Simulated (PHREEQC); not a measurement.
PHREEQC input (Pitzer model, pitzer.dat):

```
SOLUTION 1
  temp 25
  units mol/kgw
  pH 7 charge
  C(4) 0.97
  K 2.74
  Cl 0.8
  Si 0.0012
END
```

Output (species under 1e-10 mol/kgw left out):

```
Initial solution 1.

-----------------------------Solution composition------------------------------

	Elements           Molality       Moles

	C(4)              9.700e-01   9.700e-01
	Cl                8.000e-01   8.000e-01
	K                 2.740e+00   2.740e+00
	Si                1.200e-03   1.200e-03

----------------------------Description of solution----------------------------

                                       pH  =  11.804      Charge balance
                                       pe  =   4.000
    Specific Conductance (µS/cm,  25°C)  = 135637
                        Density (g/cm³)  =   1.13199
                               Volume (L)  =   1.05470
                        Activity of water  =   0.932
                 Ionic strength (mol/kgw)  =   3.703e+00
                       Mass of water (kg)  =   1.000e+00
                 Total alkalinity (eq/kg)  =   1.940e+00
                       Total CO2 (mol/kg)  =   9.700e-01
                       Temperature (°C)  =  25.00
                  Electrical balance (eq)  =  -3.322e-13
 Percent error, 100*(Cat-|An|)/(Cat+|An|)  =  -0.00
                               Iterations  =  21
                         Gamma iterations  =   5
                      Osmotic coefficient  =   0.86648
                         Density of water  =   0.99704
                                  Total H  = 1.110281e+02
                                  Total O  = 5.842645e+01

----------------------------Distribution of species----------------------------

                                                    MacInnes  MacInnes
                                MacInnes       Log       Log       Log    mole V
   Species          Molality    Activity  Molality  Activity     Gamma  cm³/mol

   OH-             5.434e-03   6.005e-03    -2.265    -2.222     0.043      1.71
   H2O             5.551e+01   9.319e-01     1.744    -0.031     0.000     18.07
C(4)          9.700e-01
   CO3-2           9.628e-01   1.086e-01    -0.016    -0.964    -0.948      5.47
   HCO3-           7.185e-03   3.725e-03    -2.144    -2.429    -0.285     32.65
   CO2             1.051e-08   1.378e-08    -7.979    -7.861     0.118     34.43
Cl            8.000e-01
   Cl-             8.000e-01   4.596e-01    -0.097    -0.338    -0.241     19.70
K             2.740e+00
   K+              2.740e+00   1.342e+00     0.438     0.128    -0.310     11.11
Si            1.200e-03
   H3SiO4-         6.440e-04   2.547e-04    -3.191    -3.594    -0.403     29.76
   H2SiO4-2        5.536e-04   1.103e-05    -3.257    -4.957    -1.701     (0)
   H4SiO4          2.383e-06   2.714e-06    -5.623    -5.566     0.056     52.08

------------------------------Saturation indices-------------------------------

  Phase               SI** log IAP   log K(298 K,   1 atm)

  Chalcedony       -1.96     -5.51   -3.55  SiO2
  CO2(g)           -6.39     -7.86   -1.47  CO2
  H2O(g)           -1.53     -0.03    1.50  H2O
  Kalicinite       -2.70    -12.64   -9.94  KHCO3
  Quartz           -1.53     -5.51   -3.98  SiO2
  SiO2(a)          -2.84     -5.51   -2.66  SiO2
  Sylvite          -1.11     -0.21    0.90  KCl

**For a gas, SI = log10(fugacity). Fugacity = pressure * phi / 1 atm.
  For ideal gases, phi = 1.
```

This is a speciation only: nothing precipitates in the calculation. In brines, pH and single-ion activities rest on the MacInnes convention. Rows of some solids may be left out of the saturation table. The pe isn't typed and stays at its default of 4, so the indices of metals, sulfur and redox gases mean little.
